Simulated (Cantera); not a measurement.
An adiabatic, constant-volume homogeneous reactor starts with CH₄ : O₂ : N₂ = 1 : 1.18 : 4.42 (molar parts), at 1075 K and 0.464 atm. Integrator tolerance rtol = 1e-08.

Cantera simulation using GRI-Mech 3.0 (53 species, 325 reactions); the numbers are that mechanism's predictions, not measurements.

```
quantity                                                              before                                    after
---------------------------------  -----------------------------------------  ---------------------------------------
time of steepest temperature rise                                    0.789 s                                 0.262 ms
temperature at 2.00 s                                                 2621 K                                   2896 K
equilibrium temperature                                               2621 K                                   2896 K
x(CH₄) at 2.00 s                   2.92e-12 (gas-phase equilibrium 3.33e-12)    <1e-12 (gas-phase equilibrium <1e-12)
x(O₂) at 2.00 s                    0.000171 (gas-phase equilibrium 0.000171)  0.00183 (gas-phase equilibrium 0.00183)
x(H₂O₂) at 2.00 s                    2.05e-8 (gas-phase equilibrium 2.05e-8)  7.82e-8 (gas-phase equilibrium 7.82e-8)
x(CH₂CO) at 2.00 s                     <1e-12 (gas-phase equilibrium <1e-12)    <1e-12 (gas-phase equilibrium <1e-12)
x(CH₂O) at 2.00 s                    6.10e-9 (gas-phase equilibrium 6.10e-9)  4.05e-9 (gas-phase equilibrium 4.05e-9)
```

**Question.** What was changed between the two runs?
(A) initial temperature 1075 to 1325 K
(B) constant pressure in place of constant volume
(C) CH4 1 to 1.4 parts
(D) initial temperature 1075 to 1775 K

**Answer.** D, initial temperature 1075 to 1775 K
